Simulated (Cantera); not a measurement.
What does this Cantera script print?

```python
import numpy as np
import cantera as ct

gas = ct.Solution("gri30.yaml")


def delay(T, t_max=10):
    gas.TPX = T, 500000, {'C2H4': 1, 'O2': 1.67, 'N2': 6.27}
    reactor = ct.IdealGasConstPressureReactor(gas, clone=False)
    net = ct.ReactorNet([reactor])
    net.rtol, net.atol = 1e-8, 1e-16
    while net.time < t_max:
        t_old, T_old = net.time, reactor.T
        net.step()
        if reactor.T > T + 400:  # ignition: a rise of 400 K
            return t_old + (T + 400 - T_old) / (reactor.T - T_old) * (net.time - t_old)
    return np.nan


taus = []
for T in [1250, 1325, 1400, 1475, 1550, 1625, 1700, 1775, 1850]:
    taus.append(delay(T))
    print(f"T0 = {T:6g} K   tau = {taus[-1]:.4e} s")
```

Result:

```
T0 =   1250 K   tau = 2.3589e-04 s
T0 =   1325 K   tau = 4.9424e-05 s
T0 =   1400 K   tau = 1.6824e-05 s
T0 =   1475 K   tau = 8.8062e-06 s
T0 =   1550 K   tau = 5.6641e-06 s
T0 =   1625 K   tau = 4.0544e-06 s
T0 =   1700 K   tau = 3.0945e-06 s
T0 =   1775 K   tau = 2.4633e-06 s
T0 =   1850 K   tau = 2.0184e-06 s
```

Model: GRI-Mech 3.0 (53 species, 325 reactions), integrated in Cantera. GRI-Mech 3.0 was tuned for natural gas; its chemistry of ethylene as a main component is partial and can be far from experiment. Where the delays flatten at high temperature, the 400 K rule measures the pace of heat release, not the induction time.
